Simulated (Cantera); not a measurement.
A closed system holds: 1 mol SiO₂, 480 mol H₂, 1.1 mol N₂.

Equilibrium computed with Cantera from the NASA thermochemical tables; the gas is ideal and each condensed phase is pure. Candidate condensed phases: H₂O, Si, SiO₂, Si₂N₂O, Si₃N₄; 35 gas species. N₂ is the only nitrogen source here; it is nearly inert below about 1500 K, so the nitride shown seldom forms there in practice. Mutual solubility and eutectic melting of coexisting phases are not modelled. The tables hold silica as quartz up to 1696 K and as liquid above; real silica turns to tridymite and cristobalite and melts near 1996 K. Equilibrium is a limit: real reactors are often held back by kinetics, nucleation or transport.

Stable condensed phases, one row left out:

```
T in K \ P in Pa
              10      36     130     460    1700    6000   22000   77000  280000 1000000
   1650        A       A       A       A       A       B       B       B       C       C
   1600        A       A       A       A       B       B       B       B       C       C
   1550        A       A       A       B       B       B       B       C       C       C
   1500        A       A       B       B       B       B       B       C       C       C
   1450        B       B       B       B       B       B       C       C       C       C
   1400        B       B       B       B       B       B       C       C       C       C
   1350        B       B       B       B       B       C       C       C       C       C
   1300        B       B       B       B       C       C       C       C       C       C
   1200        B       B       B       C       C       C       C       C       C       C
   1150        B       B       C       C       C       C       C       C       C       C
   1100        B       C       C       C       C       C       C       C       C       C
```

A: gas only; B: SiO₂; C: SiO₂ + Si₂N₂O.

Task: Give the row for 1250 K.

Result: 10: SiO₂; 36: SiO₂; 130: SiO₂; 460: SiO₂ + Si₂N₂O; 1700: SiO₂ + Si₂N₂O; 6000: SiO₂ + Si₂N₂O; 22000: SiO₂ + Si₂N₂O; 77000: SiO₂ + Si₂N₂O; 280000: SiO₂ + Si₂N₂O; 1000000: SiO₂ + Si₂N₂O.
